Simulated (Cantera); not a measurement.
Charge: 1 mol SrF2, 8.8 mol H2O, 48 mol H2.

These are equilibrium values from Cantera (NASA tables, ideal gas, pure condensed phases), not measurements of a reactor. Candidate condensed phases: H2O, Sr, SrF2, SrO, Sr(OH)2; 28 gas species. Mutual solubility and eutectic melting of coexisting phases are not modelled. Rates play no part.

Stable condensed phases, one row left out:

```
T in K \ P in Pa
           0.10   0.72    5.2     37    270   1900  14000 100000
   1800       A      A      B      B      B      B      B      C
   1700       A      B      B      B      B      B      C      C
   1600       B      B      B      B      B      C      C      C
   1500       B      B      B      B      B      C      C      C
   1400       B      B      B      B      C      C      C      C
   1300       B      B      B      C      C      C      C      C
   1200       B      C      C      C      C      C      C      C
   1000       C      C      C      C      C      C      C      C
    900       C      C      C      C      C      D      D      D
    800       C      C      C      D      D      D      D      D
```

A: gas only; B: SrO; C: SrF2 + SrO; D: SrF2.

Task: Give the row for 1100 K.

Result: 0.10: SrF2 + SrO; 0.72: SrF2 + SrO; 5.2: SrF2 + SrO; 37: SrF2 + SrO; 270: SrF2 + SrO; 1900: SrF2 + SrO; 14000: SrF2 + SrO; 100000: SrF2 + SrO.
